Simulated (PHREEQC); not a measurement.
PHREEQC input (ion-association model, wateq4f.dat):

```
SOLUTION 1
  temp 20
  units mmol/kgw
  pH 7 charge
  N(-3) 1
  C(4) 3.835
  K 0.07
END
```

Output (species under 1e-12 mol/kgw left out):

```
Initial solution 1.

-----------------------------Solution composition------------------------------

	Elements           Molality       Moles

	C(4)              3.835e-03   3.835e-03
	K                 7.000e-05   7.000e-05
	N(-3)             1.000e-03   1.000e-03

----------------------------Description of solution----------------------------

                                       pH  =   5.954      Charge balance
                                       pe  =   4.000
                        Activity of water  =   1.000
                 Ionic strength (mol/kgw)  =   1.071e-03
                       Mass of water (kg)  =   1.000e+00
                 Total alkalinity (eq/kg)  =   1.070e-03
                       Total CO2 (mol/kg)  =   3.835e-03
                       Temperature (°C)  =  20.00
                  Electrical balance (eq)  =  -7.790e-19
 Percent error, 100*(Cat-|An|)/(Cat+|An|)  =  -0.00
                               Iterations  =   7
                                  Total H  = 1.110175e+02
                                  Total O  = 5.551496e+01

----------------------------Distribution of species----------------------------

                                               Log       Log       Log    mole V
   Species          Molality    Activity  Molality  Activity     Gamma  cm³/mol

   H+              1.150e-06   1.111e-06    -5.939    -5.954    -0.015      0.00
   OH-             6.338e-09   6.110e-09    -8.198    -8.214    -0.016     (0)
   H2O             5.551e+01   9.999e-01     1.744    -0.000     0.000     18.05
C(4)          3.835e-03
   CO2             2.764e-03   2.765e-03    -2.558    -2.558     0.000     (0)
   HCO3-           1.071e-03   1.033e-03    -2.970    -2.986    -0.016     (0)
   CO3-2           4.522e-08   3.915e-08    -7.345    -7.407    -0.063     (0)
K             7.000e-05
   K+              7.000e-05   6.748e-05    -4.155    -4.171    -0.016     (0)
N(-3)         1.000e-03
   NH4+            9.997e-04   9.638e-04    -3.000    -3.016    -0.016     (0)
   NH3             3.451e-07   3.451e-07    -6.462    -6.462     0.000     (0)

------------------------------Saturation indices-------------------------------

  Phase               SI** log IAP   log K(293 K,   1 atm)

  CO2(g)           -1.15     -2.56   -1.41  CO2
  H2(g)           -19.91    -23.04   -3.13  H2
  H2O(g)           -1.64     -0.00    1.64  H2O
  NH3(g)           -8.33     -6.46    1.87  NH3
  O2(g)           -45.09    -47.95   -2.85  O2

**For a gas, SI = log10(fugacity). Fugacity = pressure * phi / 1 atm.
  For ideal gases, phi = 1.
```

No solid was allowed to form. Species that the database lacks are ignored. Rows of some solids may be left out of the saturation table. The pe isn't typed and stays at its default of 4, so the indices of metals, sulfur and redox gases mean little.
